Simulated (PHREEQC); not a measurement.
Part of a PHREEQC output (ion-association model, phreeqc.dat) (species under 1e-09 mol/kgw left out):

```
Initial solution 1.

-----------------------------Solution composition------------------------------

	Elements           Molality       Moles

	C(4)              3.188e-03   3.188e-03  Equilibrium with CO2(g)
	Cl                2.000e-01   2.000e-01
	Cu(2)             1.000e-01   1.000e-01
	Na                4.200e-03   4.200e-03
	S(6)              1.210e-02   1.210e-02

----------------------------Description of solution----------------------------

                                       pH  =   1.854      Charge balance
                                       pe  =   4.000
    Specific Conductance (µS/cm,  25°C)  = 21491
                        Density (g/cm³)  =   1.01012
                               Volume (L)  =   1.00470
                        Activity of water  =   0.995
                 Ionic strength (mol/kgw)  =   2.846e-01
                       Mass of water (kg)  =   1.000e+00
                 Total alkalinity (eq/kg)  =  -2.000e-02
                       Total CO2 (mol/kg)  =   3.188e-03
                       Temperature (°C)  =  25.00
                  Electrical balance (eq)  =   3.079e-12
 Percent error, 100*(Cat-|An|)/(Cat+|An|)  =   0.00
                               Iterations  =  10
                                  Total H  = 1.110324e+02
                                  Total O  = 5.556099e+01

----------------------------Distribution of species----------------------------

                                               Log       Log       Log    mole V
   Species          Molality    Activity  Molality  Activity     Gamma  cm³/mol

   H+              1.785e-02   1.400e-02    -1.748    -1.854    -0.106      0.00
   H2O             5.551e+01   9.946e-01     1.744    -0.002     0.000     18.07
C(4)          3.188e-03
   CO2             3.185e-03   3.401e-03    -2.497    -2.468     0.028     34.43
   CuHCO3+         1.772e-06   1.302e-06    -5.752    -5.885    -0.134     (0)
   (CO2)2          1.988e-07   2.123e-07    -6.702    -6.673     0.028     68.87
   HCO3-           1.483e-07   1.075e-07    -6.829    -6.969    -0.140     25.81
Cl            2.000e-01
   Cl-             1.868e-01   1.288e-01    -0.729    -0.890    -0.161     18.54
   CuCl+           1.211e-02   8.377e-03    -1.917    -2.077    -0.160      1.28
   CuCl2           5.427e-04   5.794e-04    -3.265    -3.237     0.028     31.02
   CuCl3-          3.827e-07   2.648e-07    -6.417    -6.577    -0.160     (0)
Cu(2)         1.000e-01
   Cu+2            8.197e-02   2.416e-02    -1.086    -1.617    -0.531    -25.64
   CuCl+           1.211e-02   8.377e-03    -1.917    -2.077    -0.160      1.28
   CuSO4           5.377e-03   5.741e-03    -2.269    -2.241     0.028     13.09
   CuCl2           5.427e-04   5.794e-04    -3.265    -3.237     0.028     31.02
   CuHCO3+         1.772e-06   1.302e-06    -5.752    -5.885    -0.134     (0)
   CuCl3-          3.827e-07   2.648e-07    -6.417    -6.577    -0.160     (0)
   CuOH+           2.482e-08   1.717e-08    -7.605    -7.765    -0.160     (0)
Na            4.200e-03
   Na+             4.175e-03   3.058e-03    -2.379    -2.515    -0.135     -0.83
   NaSO4-          2.461e-05   1.783e-05    -4.609    -4.749    -0.140     18.39
S(6)          1.210e-02
   CuSO4           5.377e-03   5.741e-03    -2.269    -2.241     0.028     13.09
   SO4-2           4.543e-03   1.164e-03    -2.343    -2.934    -0.591     16.41
   HSO4-           2.155e-03   1.584e-03    -2.666    -2.800    -0.134     40.73
   NaSO4-          2.461e-05   1.783e-05    -4.609    -4.749    -0.140     18.39

------------------------------Saturation indices-------------------------------

  Phase               SI** log IAP   log K(298 K,   1 atm)

  CO2(g)           -1.00     -2.47   -1.47  CO2	 Pressure   0.1 atm, phi 0.999
  H2(g)           -11.76    -14.86   -3.10  H2
  H2O(g)           -1.51     -0.00    1.50  H2O
  Halite           -4.97     -3.40    1.57  NaCl
  O2(g)           -59.78    -62.67   -2.89  O2

**For a gas, SI = log10(fugacity). Fugacity = pressure * phi / 1 atm.
  For ideal gases, phi = 1.
```

### Question
What share of the Cu does its main species hold, and what mean charge does dissolved Cu carry?

### Answer
Cu+2 holds 82 % of the Cu; over all its species the charge per Cu is 1.76.

No solid was allowed to form. Rows of some solids may be left out of the saturation table. The pe isn't typed and stays at its default of 4, so the indices of metals, sulfur and redox gases mean little. The printed conductance leaves out ions that have no diffusion coefficient in the database.
